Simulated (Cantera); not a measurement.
Stirred combustor or abatement burner

A perfectly stirred reactor is fed with 3.14 % C2H6, 20.3 % O2, 76.5 % N2, equivalence ratio 0.54, at 0.987 atm; it is adiabatic with a 350 K inlet, and is followed from long to short residence time, starting on the burning branch (τ in s: 0.14, 0.06, 0.026, 0.011, 0.0047, 0.002, 0.00087, 0.00037, 0.00016, 6.9e-05, 2.9e-05).

Cantera simulation using GRI-Mech 3.0 (53 species, 325 reactions); the numbers are that mechanism's predictions, not measurements.

```csv
τ (s),T (K),x C2H6,x O2,x C2H4,x CO,x OH
0.14,1617,1.88e-6,0.0920,5.48e-6,0.000311,0.000725
0.060,1613,3.27e-6,0.0920,8.51e-6,0.000545,0.000933
0.026,1607,5.63e-6,0.0921,1.25e-5,0.000950,0.00118
0.011,1597,9.95e-6,0.0924,1.78e-5,0.00168,0.00147
0.0047,1581,1.79e-5,0.0929,2.41e-5,0.00299,0.00176
0.0020,1554,3.45e-5,0.0941,3.26e-5,0.00541,0.00200
0.00087,1507,7.58e-5,0.0968,4.96e-5,0.0101,0.00201
0.00037,350,0.0314,0.203,<1e-12,<1e-12,<1e-12
0.00016,350,0.0314,0.203,<1e-12,<1e-12,<1e-12
6.9e-5,350,0.0314,0.203,<1e-12,<1e-12,<1e-12
2.9e-5,350,0.0314,0.203,<1e-12,<1e-12,<1e-12
```
x: mole fraction; the columns are a selection and need not sum to one.
